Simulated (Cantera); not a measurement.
Standard-state values (1 bar) from the NASA 1993 polynomials, evaluated with Cantera. Values are per mole of reaction as written; species without (g) are pure solids or liquids, kept so even where they would boil at 1 bar.

3 Li(g) + 3 HCl(g) + O₃(g) = 3 LiOH + 3 Cl(g)

| T (K) | ΔH° (kJ) | ΔS° (J/K) | ΔG° (kJ) | log10 K |
|---|---|---|---|---|
| 523 | -1423.0 | -565.9 | -1127.0 | 112.56 |
| 573 | ___ | ___ | ___ | ___ |
| 623 | -1416.0 | -553.8 | -1071.0 | 89.80 |
| 673 | ___ | ___ | ___ | ___ |
| 723 | -1408.3 | -542.2 | -1016.2 | 73.42 |

Fill in the missing entries.


- 573, ΔH° (kJ): -1419.6
- 573, ΔS° (J/K): -559.8
- 573, ΔG° (kJ): -1098.9
- 573, log10 K: 100.17
- 673, ΔH° (kJ): -1412.3
- 673, ΔS° (J/K): -547.9
- 673, ΔG° (kJ): -1043.5
- 673, log10 K: 80.99
